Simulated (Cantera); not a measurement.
Input: 1 mol CHF₃, 1.4 mol CH₄, at 19.0 mbar.

Cantera equilibrium calculation (NASA polynomials, part measured and part estimated; ideal gas, pure solids and liquids). Candidate condensed phases: C, C₆H₆, C₇H₈, C₈H₁₈; 95 gas species. Kinetics and transport are ignored. All values below are at 1300 K.

Base state: HF 0.625, H₂ 0.375, CH₄ 2.10e-5 (mole fractions); condensed: C(graphite).

Problem. What changes in the equilibrium state with this change: CH₄ from 1.4 to 0.049 mol?

Solution. 
```tsv
species	before	after
HF	0.625	0.726
CF₄	<1e-9	0.274
H₂	0.375	2.91e-9
CH₄	2.10e-5	<1e-9
C(graphite), mol	2.40	0.598
```
Gases not in the tables: C₂F₆ and larger saturated fluorocarbons.

Problem. What changes in the equilibrium state with this change: CH₄ from 1.4 to 0.08 mol?

Solution. 
| species | before | after |
|---|---|---|
| HF | 0.625 | 0.759 |
| CF₄ | <1e-9 | 0.241 |
| H₂ | 0.375 | 3.38e-9 |
| CH₄ | 2.10e-5 | <1e-9 |
| C(graphite), mol | 2.40 | 0.660 |
Gases not in the tables: C₂F₆ and larger saturated fluorocarbons.
